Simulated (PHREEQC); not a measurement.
Predominance of S at 10 °C: total S 0.0005 mol/kgw, in an inert sodium salt; pH is set by adding NaOH or an inert acid, and the ionic strength runs from 0.10 to 0.23 mol/kgw over the map. No CO2 enters from the air. The second axis is pe, inside the stability field of water, with full redox equilibrium. The run lets Mirabilite, Sulfur precipitate or redissolve, and no other solid. The polysulfide entries of wateq4f.dat were taken out for this run. Each point names the form that holds most of the S.

Model: ion-association model, wateq4f.dat, run in PHREEQC.

Q: At pe = 17, how does the predominant form change with pH (grid from 1 to 4, step 1)?

A: HSO4- at pH 1; SO4-2 at pH 2 to 4.

Q: At pe = -4, how does the predominant form change with pH (grid from 5 to 13, step 1)?

A: H2S (aq) at pH 5 to 7; SO4-2 at pH 8 to 13.

Phases and species missing from the database can't appear, and slow reactions may keep a real system off this map. Constants without temperature data keep their 25 °C values here.
